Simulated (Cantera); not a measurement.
Feed: 1 mol Si, 1.3 mol NH₃, a varied amount of CO, equilibrated at 777 °C and 12.0 bar.

Cantera equilibrium calculation (NASA polynomials, part measured and part estimated; ideal gas, pure solids and liquids). Candidate condensed phases: C, C₆H₆, C₇H₈, C₈H₁₈, H₂O, Si, SiC, SiO₂, Si₂N₂O, Si₃N₄; 151 gas species. Kinetics and transport are ignored.

Question: At 4.4 mol CO, list the 4 most abundant gas species with their mole fractions, and the condensed phases.

Answer: H₂ 0.275, CO 0.229, N₂ 0.172, H₂O 0.137. Condensed: C(graphite) + SiO₂(β-quartz).
